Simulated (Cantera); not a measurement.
An isothermal, constant-pressure homogeneous reactor starts with C₂H₆ : O₂ : N₂ = 0.0054 : 0.0065 : 1 (molar parts), at 1500 K and 4.93 atm.

Model: GRI-Mech 3.0 (53 species, 325 reactions), integrated in Cantera.

One state of this run: x C₂H₆ = 2.23e-8; x O₂ = <1e-12; x NO = 1.81e-9; x O = <1e-12; x CH₂ = 4.08e-11. x: mole fraction; the columns are a selection and need not sum to one.

Question: Which value of t (s) does it belong to?
(A) 2.49
(B) 60.7
(C) 3.46e-5
(D) 0.00417

Answer: B, 60.7
